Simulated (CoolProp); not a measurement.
Acetone at 257.9 K and 0.851 MPa is throttled through a valve to 0.539 MPa with no heat exchange. Each further row changes one setting.

The numbers come from the reference Helmholtz-energy equation of state, Lemmon 2006 in CoolProp. It is a short technical equation, of lower accuracy than the large ones.

```json
[
 {"case": "as stated", "temperature change (K)": "+0.1", "final density (kg/m³)": "829"},
 {"case": "outlet pressure 0.162 MPa", "temperature change (K)": "+0.3", "final density (kg/m³)": "828"},
 {"case": "outlet pressure 0.701 MPa", "temperature change (K)": "+0.1", "final density (kg/m³)": "829"}
]
```
